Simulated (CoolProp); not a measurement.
A simple Rankine cycle with 1-butene: condensing at 323.15 K, boiler at 2.09 MPa, turbine inlet 524 K, turbine efficiency 0.9, pump efficiency 0.7, no recuperator. Each further row changes one setting.

Values from CoolProp's reference Helmholtz-energy equation of state, Lemmon 2005. It is a short technical equation, of lower accuracy than the large ones.

```json
[
 {"case": "as stated", "thermal efficiency (%)": "10.3", "net work (kJ/kg)": "75.2", "heat in (kJ/kg)": "728", "turbine exit temperature (K)": "482.6", "volume ratio over the turbine": "3.43"},
 {"case": "condensing temperature 315.15 K", "thermal efficiency (%)": "[?]", "net work (kJ/kg)": "87.8", "heat in (kJ/kg)": "747", "turbine exit temperature (K)": "476.2", "volume ratio over the turbine": "[?]"},
 {"case": "boiler pressure 1.46 MPa", "thermal efficiency (%)": "[?]", "net work (kJ/kg)": "[?]", "heat in (kJ/kg)": "738", "turbine exit temperature (K)": "[?]", "volume ratio over the turbine": "2.39"},
 {"case": "turbine efficiency 0.8", "thermal efficiency (%)": "[?]", "net work (kJ/kg)": "66.4", "heat in (kJ/kg)": "728", "turbine exit temperature (K)": "486.4", "volume ratio over the turbine": "3.46"}
]
```

Q: Fill in the missing entries.

A: 
- condensing temperature 315.15 K, thermal efficiency (%): 11.8
- condensing temperature 315.15 K, volume ratio over the turbine: 4.20
- boiler pressure 1.46 MPa, thermal efficiency (%): 7.6
- boiler pressure 1.46 MPa, net work (kJ/kg): 55.8
- boiler pressure 1.46 MPa, turbine exit temperature (K): 495.1
- turbine efficiency 0.8, thermal efficiency (%): 9.1
